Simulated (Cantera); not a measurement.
Input (Python, Cantera) and output of one run.

```python
import numpy as np
import cantera as ct

gas_names = """
    O2 F2
""".split()
cond_names = """
    Sr(L) SrF2(s) SrO(s)
""".split()


# ... load() reads the species with a 1 bar reference pressure and builds the phases ...
species = {s.name: s for s in load("nasa_gas.yaml", gas_names) + load("nasa_condensed.yaml", cond_names)}
T = 1425
g = {n: (s.thermo.h(T) - T * s.thermo.s(T)) / (ct.gas_constant * T * np.log(10)) for n, s in species.items()}
valid = cond_names  # the entries whose range holds T


def stable(la, lb):
    # potentials (over RT ln 10) of the two non-metals from log10 p(O2) and log10 p(F2) in bar
    mu = {}
    mu["O"] = (g["O2"] + la) / 2
    mu["F"] = (g["F2"] + lb) / 2
    cost = {}
    for n in valid:
        c = species[n].composition
        cost[n] = (g[n] - sum(c.get(e, 0) * m for e, m in mu.items())) / c["Sr"]
    return min(cost, key=cost.get)


results = []
for lb in [0, -2.1, -4.2, -6.3, -8.4, -10.5, -12.6, -14.7, -16.8, -18.9, -21]:
    row = [stable(la, lb) for la in [-25, -23.1, -21.3, -19.4, -17.6, -15.7, -13.9, -12, -10.1, -8.3, -6.4, -4.6, -2.7, -0.9, 1]]
    results.append(row)
    print(f"{lb:6.1f}  " + " ".join(f"{valid.index(n):x}" for n in row))
print("key: " + ", ".join(f"{i:x} {n}" for i, n in enumerate(valid)))
```

Output:

```
   0.0  1 1 1 1 1 1 1 1 1 1 1 1 1 1 1
  -2.1  1 1 1 1 1 1 1 1 1 1 1 1 1 1 1
  -4.2  1 1 1 1 1 1 1 1 1 1 1 1 1 1 1
  -6.3  1 1 1 1 1 1 1 1 1 1 1 1 1 1 1
  -8.4  1 1 1 1 1 1 1 1 1 1 1 1 1 1 1
 -10.5  1 1 1 1 1 1 1 1 1 1 1 1 1 1 1
 -12.6  1 1 1 1 1 1 1 1 1 1 1 1 1 1 1
 -14.7  1 1 1 1 1 1 1 1 1 1 1 1 1 1 1
 -16.8  1 1 1 1 1 1 1 1 1 1 1 1 1 1 1
 -18.9  1 1 1 1 1 1 1 1 1 1 1 1 1 1 1
 -21.0  1 1 1 1 1 1 1 1 1 1 1 1 2 2 2
key: 0 Sr(L), 1 SrF2(s), 2 SrO(s)
```

Source: NASA polynomial tables (part measured, part estimated), evaluated in Cantera. Not in the tables: the peroxide, oxide halides.
